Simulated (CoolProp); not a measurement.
A single-stage vapour-compression cycle with CHF3 (R23): evaporating at 234.15 K (dew point), condensing at 264.15 K (bubble point), superheat 2 K, subcooling 8 K, compressor efficiency 0.65, no pressure losses. Each further row changes one setting.

Model: reference Helmholtz-energy equation of state, Penoncello 2003, in CoolProp.

```tsv
case	cooling COP	pressure ratio	discharge temperature (K)	refrigerating effect (kJ/kg)	volumetric capacity (kJ/m³)
as stated	4.38	2.65	299.5	168	5150
evaporating temperature 239.15 K	…	2.21	…	169	6200
condensing temperature 259.15 K	…	2.29	289.4	176	…
subcooling 13 K	4.58	2.65	299.5	176	5380
superheat 12 K	4.29	2.65	…	177	5050
compressor efficiency 0.55	3.71	2.65	306.9	168	5150
```

Complete the blanks.


- evaporating temperature 239.15 K, cooling COP: 5.49
- evaporating temperature 239.15 K, discharge temperature (K): 292.7
- condensing temperature 259.15 K, cooling COP: 5.44
- condensing temperature 259.15 K, volumetric capacity (kJ/m³): 5370
- superheat 12 K, discharge temperature (K): 312.1
